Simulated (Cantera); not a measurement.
Standard-state values (1 bar) from the NASA 1993 polynomials, evaluated with Cantera. Values are per mole of reaction as written; species without (g) are pure solids or liquids, kept so even where they would boil at 1 bar.

5 SF4(g) + 2 KHF2 → 4 SF6(g) + 2 K + H2S(g), with ΔH° = 775.9 kJ and ΔS° = -205.6 J/K at 300 K.

Task: How far is the shortcut ΔG° ≈ ΔH°(300 K) − T·ΔS°(300 K) from the full temperature-dependent value at 400, 500, 600, 700, 800, 900, 1000, 1100, 1200, 1300, 1400 K?

Result: 
| T (K) | shortcut (kJ) | full (kJ) | difference (kJ) | difference in log10 K | condensed phases |
|---|---|---|---|---|---|
| 400 | 858.1 | 858.1 | 0.0 | -0.01 | KHF2(s), K(l) |
| 500 | 878.7 | 880.7 | -2.0 | 0.21 | KHF2(s), K(l) |
| 600 | 899.2 | 910.0 | -10.8 | 0.94 | KHF2(l), K(l) |
| 700 | 919.8 | 940.6 | -20.8 | 1.55 | KHF2(l), K(l) |
| 800 | 940.3 | 971.8 | -31.4 | 2.05 | KHF2(l), K(l) |
| 900 | 960.9 | 1003.4 | -42.5 | 2.47 | KHF2(l), K(l) |
| 1000 | 981.4 | 1035.3 | -53.9 | 2.82 | KHF2(l), K(l) |
| 1100 | 1002.0 | 1067.5 | -65.5 | 3.11 | KHF2(l), K(l) |
| 1200 | 1022.6 | 1099.9 | -77.4 | 3.37 | KHF2(l), K(l) |
| 1300 | 1043.1 | 1132.4 | -89.3 | 3.59 | KHF2(l), K(l) |
| 1400 | 1063.7 | 1165.0 | -101.3 | 3.78 | KHF2(l), K(l) |
The shortcut ignores heat capacities and the phase changes listed.
